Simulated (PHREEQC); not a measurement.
3.9 g of hydrous ferric oxide (600 m²/g; 0.2 weak and 0.005 strong sites per Fe, Dzombak-Morel constants, diffuse double layer) in 1 kg of water with 0.01 mol/kgw of an inert sodium salt and 0.00061 mol CdCl2, at 25 °C; the pH is set by adding NaOH or the inert anion's acid. Oxygen is held at 0.21 atm. No CO2 enters from the air. No solid was allowed to form.

Model: ion-association model, wateq4f.dat, run in PHREEQC.

```csv
pH,Cd sorbed (%),surface charge σ (C/m²),surface potential ψ (mV)
4,0.1,0.235,180
5,5.6,0.124,[?]
5.5,19.8,0.084,131
6,35.4,0.055,111
7,[?],0.021,66
8,[?],0.003,13
8.5,100.0,-0.003,[?]
9,100.0,-0.011,-41
10,100.0,-0.037,-92
```

Problem. Complete the blanks.

Solution. 
- 5, surface potential ψ (mV): 150
- 7, Cd sorbed (%): 86.2
- 8, Cd sorbed (%): 99.8
- 8.5, surface potential ψ (mV): -14

Species that the database lacks are ignored.
